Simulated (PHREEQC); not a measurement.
PHREEQC input (ion-association model, phreeqc.dat):

```
SOLUTION 1
  temp 82
  units mol/kgw
  pH 7 charge
  N(5) 0.136
  Ca 0.068
END
```

Output:

```
Initial solution 1.

-----------------------------Solution composition------------------------------

	Elements           Molality       Moles

	Ca                6.800e-02   6.800e-02
	N(5)              1.360e-01   1.360e-01

----------------------------Description of solution----------------------------

                                       pH  =   6.244      Charge balance
                                       pe  =   4.000
    Specific Conductance (µS/cm,  82°C)  = 31400
                        Density (g/cm³)  =   0.97826
                               Volume (L)  =   1.03363
                        Activity of water  =   0.997
                 Ionic strength (mol/kgw)  =   2.040e-01
                       Mass of water (kg)  =   1.000e+00
                 Total alkalinity (eq/kg)  =  -4.714e-16
                       Temperature (°C)  =  82.00
                  Electrical balance (eq)  =   5.854e-15
 Percent error, 100*(Cat-|An|)/(Cat+|An|)  =   0.00
                               Iterations  =   4
                                  Total H  = 1.110124e+02
                                  Total O  = 5.591422e+01

----------------------------Distribution of species----------------------------

                                               Log       Log       Log    mole V
   Species          Molality    Activity  Molality  Activity     Gamma  cm³/mol

   H+              7.332e-07   5.704e-07    -6.135    -6.244    -0.109      0.00
   OH-             7.255e-07   4.919e-07    -6.139    -6.308    -0.169     -3.84
   H2O             5.551e+01   9.965e-01     1.744    -0.002     0.000     18.56
Ca            6.800e-02
   Ca+2            6.800e-02   1.899e-02    -1.167    -1.721    -0.554    -17.44
   CaOH+           7.663e-09   5.508e-09    -8.116    -8.259    -0.143     (0)
H(0)          2.729e-24
   H2              1.365e-24   1.430e-24   -23.865   -23.845     0.020     28.57
N(5)          1.360e-01
   NO3-            1.360e-01   9.033e-02    -0.866    -1.044    -0.178     32.71
O(0)          1.071e-29
   O2              5.355e-30   5.612e-30   -29.271   -29.251     0.020     33.25

------------------------------Saturation indices-------------------------------

  Phase               SI** log IAP   log K(355 K,   1 atm)

  H2(g)           -20.72    -23.84   -3.13  H2
  H2O(g)           -0.30     -0.00    0.30  H2O
  O2(g)           -26.14    -29.25   -3.11  O2

**For a gas, SI = log10(fugacity). Fugacity = pressure * phi / 1 atm.
  For ideal gases, phi = 1.
```

No solid was allowed to form. Away from 25 °C the constants follow the database's enthalpies or fits; those with neither stay at their 25 °C values. Rows of some solids may be left out of the saturation table. The pe isn't typed and stays at its default of 4, so the indices of metals, sulfur and redox gases mean little. Solids whose constants lack an enthalpy keep their 25 °C log K in the table.
